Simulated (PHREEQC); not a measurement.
0.38 mol of Pyrite (FeS2) reacts with 1 kg of water holding 0.0085 mol MgCl2 at 25 °C by the database's rate law, with log area 0.1 (m² per mol), exponents 0.67, 0.5 (O2) and -0.11 (H+). Oxygen is held at 0.21 atm. CO2 from the air is kept out. Precipitation was switched off in this run.

Model: ion-association model, phreeqc.dat, run in PHREEQC.

```json
[
 {"time (s)": "2000", "pH": "5.88", "dissolved Fe (mol/kgw)": "4.79e-7", "dissolved S (mol/kgw)": "9.58e-7"},
 {"time (s)": "3170", "pH": "?", "dissolved Fe (mol/kgw)": "7.29e-7", "dissolved S (mol/kgw)": "1.46e-6"},
 {"time (s)": "5020", "pH": "5.53", "dissolved Fe (mol/kgw)": "1.11e-6", "dissolved S (mol/kgw)": "2.22e-6"},
 {"time (s)": "7960", "pH": "5.35", "dissolved Fe (mol/kgw)": "1.68e-6", "dissolved S (mol/kgw)": "3.37e-6"},
 {"time (s)": "12600", "pH": "5.17", "dissolved Fe (mol/kgw)": "2.55e-6", "dissolved S (mol/kgw)": "5.11e-6"},
 {"time (s)": "20000", "pH": "4.99", "dissolved Fe (mol/kgw)": "3.88e-6", "dissolved S (mol/kgw)": "7.76e-6"},
 {"time (s)": "31700", "pH": "4.82", "dissolved Fe (mol/kgw)": "5.89e-6", "dissolved S (mol/kgw)": "1.18e-5"},
 {"time (s)": "79600", "pH": "?", "dissolved Fe (mol/kgw)": "1.36e-5", "dissolved S (mol/kgw)": "2.71e-5"},
 {"time (s)": "126000", "pH": "4.30", "dissolved Fe (mol/kgw)": "2.05e-5", "dissolved S (mol/kgw)": "4.11e-5"},
 {"time (s)": "200000", "pH": "4.13", "dissolved Fe (mol/kgw)": "3.12e-5", "dissolved S (mol/kgw)": "6.24e-5"},
 {"time (s)": "317000", "pH": "3.96", "dissolved Fe (mol/kgw)": "4.74e-5", "dissolved S (mol/kgw)": "9.48e-5"},
 {"time (s)": "502000", "pH": "3.80", "dissolved Fe (mol/kgw)": "7.19e-5", "dissolved S (mol/kgw)": "0.000144"},
 {"time (s)": "796000", "pH": "?", "dissolved Fe (mol/kgw)": "0.000109", "dissolved S (mol/kgw)": "0.000219"},
 {"time (s)": "1260000", "pH": "?", "dissolved Fe (mol/kgw)": "0.000166", "dissolved S (mol/kgw)": "0.000332"},
 {"time (s)": "2000000", "pH": "3.33", "dissolved Fe (mol/kgw)": "0.000253", "dissolved S (mol/kgw)": "0.000506"}
]
```

**Question.** Some entries are withheld; supply them.

**Answer.** 
- 3170, pH: 5.71
- 79600, pH: 4.47
- 796000, pH: 3.64
- 1260000, pH: 3.48

Along this series the solution becomes supersaturated in solids that the run did not let form, among them Fe(OH)3(a). Complexes and solids missing from the database can't appear.
